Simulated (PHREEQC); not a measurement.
A made-up water analysis in mmol/kgw, 65 °C, pH 6.25, pe 2.1: Na 110; K 0.144; Ca 1.01; Mg 8.65; Cl 135; S(6) 0.666; Alkalinity (meq/kgw) 0.00186; Ba 0.02.

Valence states are taken as typed.

The numbers come from PHREEQC with the ion-association model, wateq4f.dat.

No solid was allowed to form.

### Question
Order these S species by the share of S that they hold, largest first: MgSO4, NaSO4-, SO4-2, CaSO4.

### Answer
SO4-2 (58 %), MgSO4 (29 %), NaSO4- (12 %), CaSO4 (1.5 %)

The pH is 6.25 and the ionic strength 0.142 mol/kgw. Examples of supersaturated solids here: Barite. Others may be too. Complexes and solids missing from the database can't appear. At this temperature some constants are extrapolated from 25 °C, and those without enthalpy data are left unchanged.
